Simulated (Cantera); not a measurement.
A perfectly stirred reactor is fed with C₂H₆ : O₂ : N₂ = 0.021 : 0.003 : 1 (molar parts), equivalence ratio 25, at 0.720 atm; it is held at 1350 K, and followed from long to short residence time.

Model: GRI-Mech 3.0 (53 species, 325 reactions), integrated in Cantera. GRI-Mech 3.0 stops at C3 and has no aromatics, soot or wall deposition, so with more carbon than oxygen in the feed, carbon stays in small species such as C2H2 where larger ones or solid carbon would form.

**Question.** What does this change do: pressure from 0.720 atm to 15.8 atm?

**Answer.** 
| quantity | before | after |
|---|---|---|
| x(C₂H₆) at τ = 1.00 s | 0.000109 | 0.000120 |
| x(O₂) at τ = 1.00 s | 0.000128 | 2.04e-5 |
| x(C₂H₂) at τ = 1.00 s | 0.0145 | 0.00803 |
| x(CH₄) at τ = 1.00 s | 0.00449 | 0.0105 |
| x(CH₂O) at τ = 1.00 s | 9.00e-7 | 1.24e-6 |
| x(C₂H₆) at τ = 25.0 ms | 0.00142 | 0.000836 |
| x(O₂) at τ = 25.0 ms | 0.000717 | 0.000144 |
| x(C₂H₂) at τ = 25.0 ms | 0.00917 | 0.00678 |
| x(CH₄) at τ = 25.0 ms | 0.00423 | 0.00606 |
| x(CH₂O) at τ = 25.0 ms | 1.36e-5 | 1.17e-5 |
The pressure lies above the range GRI-Mech 3.0 was tuned for (to about 10 atm).

**Question.** What does this change do: pressure from 0.720 atm to 3.45 atm?

**Answer.** 
```json
[
 {"quantity": "x(C₂H₆) at τ = 1.00 s", "before": "0.000109", "after": "0.000100"},
 {"quantity": "x(O₂) at τ = 1.00 s", "before": "0.000128", "after": "5.79e-5"},
 {"quantity": "x(C₂H₂) at τ = 1.00 s", "before": "0.0145", "after": "0.0119"},
 {"quantity": "x(CH₄) at τ = 1.00 s", "before": "0.00449", "after": "0.00696"},
 {"quantity": "x(CH₂O) at τ = 1.00 s", "before": "9.00e-7", "after": "1.28e-6"},
 {"quantity": "x(C₂H₆) at τ = 25.0 ms", "before": "0.00142", "after": "0.000957"},
 {"quantity": "x(O₂) at τ = 25.0 ms", "before": "0.000717", "after": "0.000351"},
 {"quantity": "x(C₂H₂) at τ = 25.0 ms", "before": "0.00917", "after": "0.00907"},
 {"quantity": "x(CH₄) at τ = 25.0 ms", "before": "0.00423", "after": "0.00479"},
 {"quantity": "x(CH₂O) at τ = 25.0 ms", "before": "1.36e-5", "after": "1.22e-5"}
]
```
